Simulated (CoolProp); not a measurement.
Isopentane at 298.15 K and 0.0738 MPa is throttled through a valve to 0.0364 MPa with no heat exchange. Each further row changes one setting.

Values from CoolProp's reference Helmholtz-energy equation of state, Lemmon 2006. It is a short technical equation, of lower accuracy than the large ones.

| case | temperature change (K) | final density (kg/m³) |
|---|---|---|
| as stated | ___ | ___ |
| outlet pressure 0.0109 MPa | ___ | ___ |
| outlet pressure 0.0473 MPa | ___ | ___ |

Problem. Complete the blanks.

Solution. 
- as stated, temperature change (K): -1.2
- as stated, final density (kg/m³): 1.08
- outlet pressure 0.0109 MPa, temperature change (K): -2.0
- outlet pressure 0.0109 MPa, final density (kg/m³): 0.321
- outlet pressure 0.0473 MPa, temperature change (K): -0.9
- outlet pressure 0.0473 MPa, final density (kg/m³): 1.41
